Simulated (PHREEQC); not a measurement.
0.39 g of hydrous ferric oxide (600 m²/g; 0.2 weak and 0.005 strong sites per Fe, Dzombak-Morel constants, diffuse double layer) in 1 kg of water with 0.05 mol/kgw of an inert sodium salt and 1.5e-05 mol/kgw CdCl2, 0.00079 mol/kgw NaH2PO4 and 2.6e-06 mol/kgw Na2SO4, at 25 °C; the pH is set by adding NaOH or the inert anion's acid. O2 is buffered at 0.21 atm. No CO2 enters from the air. Nothing may precipitate in this run.

Base run: PHREEQC, ion-association model, wateq4f.dat. Each further column changes one thing. The table gives P sorbed (%).

| pH | base | no electrostatic term (-no_edl) | background salt from 0.05 to 0.005 mol/kgw | oxide from 0.39 to 2 g/kgw | 0.00021 mol/kgw CuSO4 added |
|---|---|---|---|---|---|
| 3 | 97.1 | 82.4 | 99.0 | 100.0 | ___ |
| 3.38 | 96.9 | 83.0 | 98.6 | 100.0 | 96.7 |
| 3.75 | 96.4 | 83.3 | 97.9 | 100.0 | 96.2 |
| 4.5 | 93.8 | 83.7 | 95.1 | 100.0 | 93.7 |
| 4.88 | 91.6 | 84.1 | 92.7 | 100.0 | 91.2 |
| 5.25 | 88.9 | 85.0 | 89.7 | 100.0 | ___ |
| 5.62 | 85.5 | 86.5 | 86.0 | 100.0 | 81.6 |
| 6.38 | 76.8 | 91.3 | 76.7 | 100.0 | ___ |
| 6.75 | 71.6 | 93.2 | 71.3 | 100.0 | 67.7 |
| 7.12 | 65.9 | 94.1 | 65.4 | 100.0 | ___ |
| 7.5 | 59.4 | 94.3 | 58.9 | 99.8 | 57.9 |
| 8.25 | 43.0 | 93.1 | 42.9 | 97.4 | ___ |
| 8.62 | 33.0 | ___ | 32.9 | 90.9 | 36.4 |
| 9 | 23.1 | ___ | 22.6 | 75.9 | 28.4 |

### Question
Complete the blanks.

### Answer

- 3, 0.00021 mol/kgw CuSO4 added: 96.8
- 5.25, 0.00021 mol/kgw CuSO4 added: 87.3
- 6.38, 0.00021 mol/kgw CuSO4 added: 71.8
- 7.12, 0.00021 mol/kgw CuSO4 added: 63.1
- 8.25, 0.00021 mol/kgw CuSO4 added: 44.5
- 8.62, no electrostatic term (-no_edl): 91.8
- 9, no electrostatic term (-no_edl): 89.4

H3PO4, which wateq4f.dat lacks, is added to it with the constant of phreeqc.dat. The database has no phosphate complexes of Cd. The oxide is taken as insoluble; below pH 4 it would dissolve. The database has no phosphate complexes of Cu, Cd. The database's constant for dissolved Cu(OH)2 is higher than later reviews accept.
